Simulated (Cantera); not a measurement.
A Cantera script and its output.

```python
import numpy as np
import cantera as ct

gas = ct.Solution("gri30.yaml")
gas.TPX = 325, 34000, {'C2H6': 1, 'O2': 5.15, 'N2': 19.4}
flame = ct.FreeFlame(gas, width=0.085)
flame.set_refine_criteria(ratio=3, slope=0.08, curve=0.16)
flame.transport_model = "mixture-averaged"
flame.solve(loglevel=0, auto=True)
z, T = flame.grid, flame.T
thick = (T[-1] - T[0]) / np.gradient(T, z).max()
show = ['C2H6', 'O2', 'NO', 'N2O', 'C2H2', 'CO']
print(f"laminar burning velocity  {flame.velocity[0] * 100:.3f} cm/s")
print(f"burnt temperature         {T[-1]:.1f} K")
print(f"thermal thickness         {thick * 1e3:.4f} mm")
print(f"grid points               {len(z)}")
z0 = z[flame.heat_release_rate.argmax()]
print(f"{'z/mm':>9s}{'T/K':>9s}{'u/(m/s)':>9s}" + "".join(f"{s:>11s}" for s in show))
rows = []
for k in (-3, -2, -1.5, -1, -0.5, -0.25, 0, 0.25, 0.5, 1, 2, 4, 8):
    zz = z0 + k * thick
    rows.append([k * thick, np.interp(zz, z, T), np.interp(zz, z, flame.velocity),
                 *(np.interp(zz, z, flame.X[gas.species_index(s)]) for s in show)])
    print(f"{rows[-1][0] * 1e3:9.3f}{rows[-1][1]:9.1f}{rows[-1][2]:9.3f}" + "".join(f"{x:11.3e}" for x in rows[-1][3:]))
```

It prints:

```
laminar burning velocity  35.253 cm/s
burnt temperature         1866.2 K
thermal thickness         1.2513 mm
grid points               133
     z/mm      T/K  u/(m/s)       C2H6         O2         NO        N2O       C2H2         CO
   -3.754    325.3    0.353  3.912e-02  2.015e-01  1.378e-11  7.181e-13  5.727e-09  5.949e-06
   -2.503    327.5    0.356  3.908e-02  2.012e-01  1.267e-10  8.534e-12  6.334e-08  5.259e-05
   -1.877    335.5    0.365  3.898e-02  2.004e-01  6.127e-10  4.990e-11  3.442e-07  2.299e-04
   -1.251    392.6    0.429  3.811e-02  1.958e-01  6.688e-09  5.653e-10  3.454e-06  1.624e-03
   -0.626    743.1    0.824  2.810e-02  1.661e-01  1.884e-07  7.008e-09  3.711e-05  1.176e-02
   -0.313   1096.7    1.232  1.374e-02  1.336e-01  5.843e-07  1.759e-08  8.832e-05  2.389e-02
    0.000   1434.8    1.627  1.299e-03  9.796e-02  1.132e-06  3.694e-08  1.287e-04  3.540e-02
    0.313   1556.0    1.763  5.114e-06  7.929e-02  1.809e-06  6.513e-08  1.446e-05  3.068e-02
    0.626   1597.1    1.802  5.903e-09  7.264e-02  2.410e-06  8.601e-08  2.942e-07  2.206e-02
    1.251   1652.1    1.854  3.331e-14  6.788e-02  3.376e-06  1.017e-07  1.197e-10  1.275e-02
    2.503   1718.1    1.920  7.388e-21  6.509e-02  4.740e-06  1.158e-07  1.084e-15  7.246e-03
    5.005   1780.9    1.983  3.185e-29  6.360e-02  6.332e-06  1.426e-07  5.885e-23  4.534e-03
   10.010   1827.2    2.029 -7.846e-33  6.273e-02  8.039e-06  1.785e-07  3.483e-27  2.406e-03
```

Cantera simulation using GRI-Mech 3.0 (53 species, 325 reactions); the numbers are that mechanism's predictions, not measurements. Burning velocities carry a grid error of a few per cent, more on coarse grids.
